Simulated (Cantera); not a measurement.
# Adiabatic ignition

An adiabatic, constant-pressure homogeneous reactor starts with 6.48 % C2H4, 19.6 % O2, 73.9 % N2, equivalence ratio 0.99, at 1148 K and 1.00 atm.

Detailed kinetics in Cantera: GRI-Mech 3.0 (53 species, 325 reactions). GRI-Mech 3.0 was tuned for natural gas; its chemistry of ethylene as a main component is partial and can be far from experiment.

```json
[
 {"t (s)": "1.00e-6", "T (K)": "1148", "x C2H4": "0.0648", "x O2": "0.196", "x NO": "<1e-12", "x NO2": "<1e-12", "x OH": "<1e-12"},
 {"t (s)": "4.39e-6", "T (K)": "1148", "x C2H4": "0.0648", "x O2": "0.196", "x NO": "<1e-12", "x NO2": "<1e-12", "x OH": "<1e-12"},
 {"t (s)": "1.92e-5", "T (K)": "1148", "x C2H4": "0.0648", "x O2": "0.196", "x NO": "<1e-12", "x NO2": "<1e-12", "x OH": "<1e-12"},
 {"t (s)": "8.43e-5", "T (K)": "1148", "x C2H4": "0.0648", "x O2": "0.196", "x NO": "<1e-12", "x NO2": "<1e-12", "x OH": "<1e-12"},
 {"t (s)": "0.000370", "T (K)": "1148", "x C2H4": "0.0648", "x O2": "0.196", "x NO": "<1e-12", "x NO2": "<1e-12", "x OH": "2.10e-12"},
 {"t (s)": "0.00162", "T (K)": "1247", "x C2H4": "0.0548", "x O2": "0.182", "x NO": "1.72e-10", "x NO2": "1.60e-11", "x OH": "0.000255"},
 {"t (s)": "0.00711", "T (K)": "2690", "x C2H4": "<1e-12", "x O2": "0.0218", "x NO": "0.00868", "x NO2": "2.08e-6", "x OH": "0.0146"},
 {"t (s)": "0.0312", "T (K)": "2689", "x C2H4": "<1e-12", "x O2": "0.0215", "x NO": "0.00951", "x NO2": "2.26e-6", "x OH": "0.0145"},
 {"t (s)": "0.137", "T (K)": "2689", "x C2H4": "<1e-12", "x O2": "0.0215", "x NO": "0.00951", "x NO2": "2.26e-6", "x OH": "0.0145"},
 {"t (s)": "0.600", "T (K)": "2689", "x C2H4": "<1e-12", "x O2": "0.0215", "x NO": "0.00951", "x NO2": "2.26e-6", "x OH": "0.0145"}
]
```
x: mole fraction; the columns are a selection and need not sum to one.

```yaml
time_of_steepest_temperature_rise: 1.66 ms
temperature at 0.600 s: 2689 K
equilibrium_temperature: 2689 K
x(C2H4) at 0.600 s: <1e-12 (gas-phase equilibrium <1e-12)
x(O2) at 0.600 s: 0.0215 (gas-phase equilibrium 0.0215)
x(NO) at 0.600 s: 0.00951 (gas-phase equilibrium 0.00951)
```
